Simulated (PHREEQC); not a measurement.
A solution holds 12 mmol/kgw NiCl2 and 0.037 mmol/kgw Pb(BF4)2, at 14 °C. Closed to the air; pH follows from the charge balance.

The numbers come from PHREEQC with the ion-association model, wateq4f.dat.

Question: Give the saturation index SI = log(IAP/K) of PbF2 (PbF2), Matlockite (PbClF), Pb(OH)2 (Pb(OH)2), Cotunnite (PbCl2), before anything precipitates. Which could form?

Answer: PbF2 -4.87; Matlockite -0.63; Pb(OH)2 -5.82; Cotunnite -3.35. All of them are undersaturated. (pH 3.80.)

Away from 25 °C the constants follow the database's enthalpies or fits; those with neither stay at their 25 °C values. Real BF4- forms and hydrolyses slowly; the run takes it at equilibrium.
